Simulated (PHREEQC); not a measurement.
PHREEQC input (ion-association model, wateq4f.dat):

```
SOLUTION 1
  temp 15
  units mol/kgw
  pH 7 charge
  I 0.098
  Br 7.2e-05
  Mg 3.6e-05
  S(6) 0.00038
  K 0.00076
END
```

Output:

```
Initial solution 1.

-----------------------------Solution composition------------------------------

	Elements           Molality       Moles

	Br                7.200e-05   7.200e-05
	I                 9.800e-02   9.800e-02
	K                 7.600e-04   7.600e-04
	Mg                3.600e-05   3.600e-05
	S(6)              3.800e-04   3.800e-04

----------------------------Description of solution----------------------------

                                       pH  =   1.092      Charge balance
                                       pe  =   4.000
                        Activity of water  =   0.997
                 Ionic strength (mol/kgw)  =   9.867e-02
                       Mass of water (kg)  =   1.000e+00
                 Total alkalinity (eq/kg)  =  -9.800e-02
                       Temperature (°C)  =  15.00
                  Electrical balance (eq)  =  -7.129e-18
 Percent error, 100*(Cat-|An|)/(Cat+|An|)  =  -0.00
                               Iterations  =   9
                                  Total H  = 1.111104e+02
                                  Total O  = 5.550774e+01

----------------------------Distribution of species----------------------------

                                               Log       Log       Log    mole V
   Species          Molality    Activity  Molality  Activity     Gamma  cm³/mol

   H+              9.771e-02   8.092e-02    -1.010    -1.092    -0.082      0.00
   OH-             7.250e-14   5.552e-14   -13.140   -13.256    -0.116     (0)
   H2O             5.551e+01   9.967e-01     1.744    -0.001     0.000     18.03
Br            7.200e-05
   Br-             7.200e-05   5.653e-05    -4.143    -4.248    -0.105     (0)
H(0)          1.005e-13
   H2              5.023e-14   5.139e-14   -13.299   -13.289     0.010     (0)
I             9.800e-02
   I-              9.800e-02   7.694e-02    -1.009    -1.114    -0.105     (0)
K             7.600e-04
   K+              7.598e-04   5.838e-04    -3.119    -3.234    -0.114     (0)
   KSO4-           1.519e-07   1.202e-07    -6.819    -6.920    -0.101     (0)
Mg            3.600e-05
   Mg+2            3.591e-05   1.486e-05    -4.445    -4.828    -0.383     (0)
   MgSO4           9.161e-08   9.371e-08    -7.038    -7.028     0.010     (0)
   MgOH+           3.246e-16   2.611e-16   -15.489   -15.583    -0.095     (0)
O(0)          0.000e+00
   O2              0.000e+00   0.000e+00   -69.154   -69.144     0.010     (0)
S(6)          3.800e-04
   HSO4-           2.873e-04   2.242e-04    -3.542    -3.649    -0.108     (0)
   SO4-2           9.245e-05   3.511e-05    -4.034    -4.455    -0.420     (0)
   KSO4-           1.519e-07   1.202e-07    -6.819    -6.920    -0.101     (0)
   MgSO4           9.161e-08   9.371e-08    -7.038    -7.028     0.010     (0)

------------------------------Saturation indices-------------------------------

  Phase               SI** log IAP   log K(288 K,   1 atm)

  Brucite         -20.18     -2.65   17.53  Mg(OH)2
  Epsomite         -7.08     -9.29   -2.21  MgSO4:7H2O
  H2(g)           -10.18    -13.29   -3.11  H2
  H2O(g)           -1.78     -0.00    1.78  H2O
  O2(g)           -66.33    -69.14   -2.81  O2

**For a gas, SI = log10(fugacity). Fugacity = pressure * phi / 1 atm.
  For ideal gases, phi = 1.
```

No solid was allowed to form. Species that the database lacks are ignored. Rows of some solids may be left out of the saturation table. The pe isn't typed and stays at its default of 4, so the indices of metals, sulfur and redox gases mean little. Solids whose constants lack an enthalpy keep their 25 °C log K in the table.
